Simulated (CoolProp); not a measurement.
The fluid at 293.92 K and 0.143 MPa is throttled through a valve to 0.0696 MPa with no heat exchange. The same conditions are run with several fluids, on thermodynamics alone (safety and materials aside).

The numbers come from the reference Helmholtz-energy equation of state of each fluid (CF3OCH3 (HFE-143m): Akasaka 2012; R134a: Tillner-Roth 1994; R1132(E): Akasaka 2024; R143a: Lemmon and Jacobsen 2000; CH3F (R41): Lemmon 2006) in CoolProp.

| fluid | temperature change (K) | final density (kg/m³) |
|---|---|---|
| CF3OCH3 (HFE-143m) | -1.9 | ___ |
| R134a | -1.7 | 2.97 |
| R1132(E) | ___ | 1.85 |
| R143a | -1.5 | 2.44 |
| CH3F (R41) | ___ | 0.980 |

### Question
Some entries are withheld; supply them.

### Answer

- CF3OCH3 (HFE-143m), final density (kg/m³): 2.92
- R1132(E), temperature change (K): -1.2
- CH3F (R41), temperature change (K): -1.4
